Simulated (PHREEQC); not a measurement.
Make-up at 25 °C: 0.017 mol/kgw CuCl2, 0.011 mol/kgw HNO3 and 0.00034 mol/kgw Na2SO4. Closed to the air; pH follows from the charge balance.

All values are PHREEQC results (ion-association model, phreeqc.dat), not measurements.

Each row changes one thing in this solution. No solid was allowed to form.

```
case                                            pH  ionic strength (mol/kgw)  SO4-2 (mol/kgw)  HSO4- (mol/kgw)  NaSO4- (mol/kgw)
--------------------------------------------  ----  ------------------------  ---------------  ---------------  ----------------
as made                                       2.03                    0.0611         0.000159          7.69e-5           2.35e-7
Na2SO4 from 0.00034 to 0.00051 mol/kgw        2.04                    0.0613         0.000239         0.000115           5.29e-7
CuCl2 left out                                2.01                    0.0117         0.000200         0.000139           4.42e-7
CuCl2 replaced by SrCl2 at the same molality  2.04                    0.0625              [?]          7.73e-5           2.36e-7
diluted 5-fold with water                      [?]                    0.0125          4.78e-5          6.63e-6           2.08e-8
CuCl2 from 0.017 to 0.085 mol/kgw             2.06                     0.245         0.000135          4.18e-5           1.26e-7
```

What belongs in the gaps?


- CuCl2 replaced by SrCl2 at the same molality, SO4-2 (mol/kgw): 0.000161
- diluted 5-fold with water, pH: 2.70

Species that the database lacks are ignored. Some of these states are supersaturated (in Celestite, for instance).
